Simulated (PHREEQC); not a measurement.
PHREEQC input (ion-association model, wateq4f.dat):

```
SOLUTION 1
  temp 50
  units mol/kgw
  pH 7 charge
  S(-2) 0.0024
  F 0.0102
  Cs 0.0102
  S(6) 0.00011
END
```

Output (species under 1e-12 mol/kgw left out):

```
Initial solution 1.

-----------------------------Solution composition------------------------------

	Elements           Molality       Moles

	Cs                1.020e-02   1.020e-02
	F                 1.020e-02   1.020e-02
	S(-2)             2.400e-03   2.400e-03
	S(6)              1.100e-04   1.100e-04

----------------------------Description of solution----------------------------

                                       pH  =   4.941      Charge balance
                                       pe  =   4.000
                        Activity of water  =   1.000
                 Ionic strength (mol/kgw)  =   1.032e-02
                       Mass of water (kg)  =   1.000e+00
                 Total alkalinity (eq/kg)  =  -2.200e-04
                       Temperature (°C)  =  50.00
                  Electrical balance (eq)  =   2.439e-19
 Percent error, 100*(Cat-|An|)/(Cat+|An|)  =   0.00
                               Iterations  =   7
                                  Total H  = 1.110175e+02
                                  Total O  = 5.550666e+01

---------------------------------Redox couples---------------------------------

	Redox couple             pe  Eh (volts)

	S(-2)/S(6)          -1.7495     -0.1122

----------------------------Distribution of species----------------------------

                                               Log       Log       Log    mole V
   Species          Molality    Activity  Molality  Activity     Gamma  cm³/mol

   H+              1.260e-05   1.145e-05    -4.900    -4.941    -0.042      0.00
   OH-             5.182e-09   4.633e-09    -8.286    -8.334    -0.049     (0)
   H2O             5.551e+01   9.996e-01     1.744    -0.000     0.000     18.23
Cs            1.020e-02
   Cs+             1.020e-02   9.140e-03    -1.991    -2.039    -0.048     (0)
F             1.020e-02
   F-              9.935e-03   8.884e-03    -2.003    -2.051    -0.049     (0)
   HF              2.439e-04   2.445e-04    -3.613    -3.612     0.001     (0)
   HF2-            1.053e-05   9.420e-06    -4.977    -5.026    -0.049     (0)
   H2F2            6.051e-08   6.065e-08    -7.218    -7.217     0.001     (0)
S(-2)         2.400e-03
   H2S             2.353e-03   2.358e-03    -2.628    -2.627     0.001     (0)
   HS-             4.731e-05   4.231e-05    -4.325    -4.374    -0.049     (0)
   S-2             3.323e-12   2.166e-12   -11.478   -11.664    -0.186     (0)
S(6)          1.100e-04
   SO4-2           1.098e-04   7.153e-05    -3.959    -4.146    -0.186     (0)
   HSO4-           1.609e-07   1.444e-07    -6.793    -6.841    -0.047     (0)

------------------------------Saturation indices-------------------------------

  Phase               SI** log IAP   log K(323 K,   1 atm)

  H2(g)           -17.88    -21.13   -3.25  H2
  H2O(g)           -0.91     -0.00    0.91  H2O
  H2S(g)           -1.37     -2.63   -1.26  H2S
  O2(g)           -39.64    -42.67   -3.03  O2
  Sulfur           10.91     -3.66  -14.58  S

**For a gas, SI = log10(fugacity). Fugacity = pressure * phi / 1 atm.
  For ideal gases, phi = 1.
```

No solid was allowed to form. Constants without temperature data keep their 25 °C values here. The polysulfide entries of wateq4f.dat were taken out for this run. Rows of some solids may be left out of the saturation table. The pe isn't typed and stays at its default of 4, so the indices of metals, sulfur and redox gases mean little. Solids whose constants lack an enthalpy keep their 25 °C log K in the table.
